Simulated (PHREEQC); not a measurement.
Solution (81 °C): 0.0026 mol/kgw MgCl2, 6.4e-06 mol/kgw Na2HPO4 and 0.16 mol/kgw NaCl. Closed to the air; pH follows from the charge balance.

Computed with PHREEQC (ion-association model, wateq4f.dat).

### Question
Give the saturation index SI = log(IAP/K) of Halite (NaCl), Brucite (Mg(OH)2), before anything precipitates. Which could form?

### Answer
Halite -3.56; Brucite -3.43. All of them are undersaturated. (pH 6.68.)

H3PO4, which wateq4f.dat lacks, is added to it with the constant of phreeqc.dat. Constants without temperature data keep their 25 °C values here.
